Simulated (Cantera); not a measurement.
What does this Cantera script print?

```python
import numpy as np
import cantera as ct

gas_names = """
    H2 NF3 HF
""".split()
cond_names = """
    B(b) B(L) BN(s)
""".split()


# ... load() reads the species with a 1 bar reference pressure and builds the phases ...
species = {s.name: s for s in load("nasa_gas.yaml", gas_names) + load("nasa_condensed.yaml", cond_names)}
# Each term lists the table entries of one substance; the one whose range holds T is used.
reactions = {
    '3 H2(g) + 2 NF3(g) + 2 B = 2 BN + 6 HF(g)':
        [(-3, ['H2']), (-2, ['NF3']), (-2, ['B(b)', 'B(L)']), (2, ['BN(s)']), (6, ['HF'])],
}


def pick(names, T):
    return next(species[n] for n in names if species[n].thermo.min_temp <= T <= species[n].thermo.max_temp)


results = []
for label, terms in reactions.items():
    print(label)
    print("     T/K   dH/kJ  dS/(J/K)   dG/kJ   log10 K")
    for T in [1875, 1975, 2075, 2175, 2275]:
        used = [(nu, pick(names, T)) for nu, names in terms]
        dH = sum(nu * s.thermo.h(T) for nu, s in used) / 1e6
        dS = sum(nu * s.thermo.s(T) for nu, s in used) / 1e3
        dG = dH - T * dS / 1e3
        logK = -dG * 1e6 / (ct.gas_constant * T * np.log(10))
        results.append((label, T, dH, dS, dG, logK, [s.name for _, s in used]))
        print(f"{T:8g} {dH:8.1f} {dS:8.1f} {dG:8.1f} {logK:8.2f}")
```

It prints:

```
3 H2(g) + 2 NF3(g) + 2 B = 2 BN + 6 HF(g)
     T/K   dH/kJ  dS/(J/K)   dG/kJ   log10 K
    1875  -1918.2    100.0  -2105.8    58.66
    1975  -1921.3     98.5  -2115.7    55.95
    2075  -1924.3     96.9  -2125.5    53.50
    2175  -1927.5     95.5  -2135.1    51.28
    2275  -1930.7     94.0  -2144.6    49.24
```

Cantera with NASA thermochemical tables; ideal gases at 1 bar, condensed phases pure. Condensed species are held in their standard states even where they would react or evaporate.
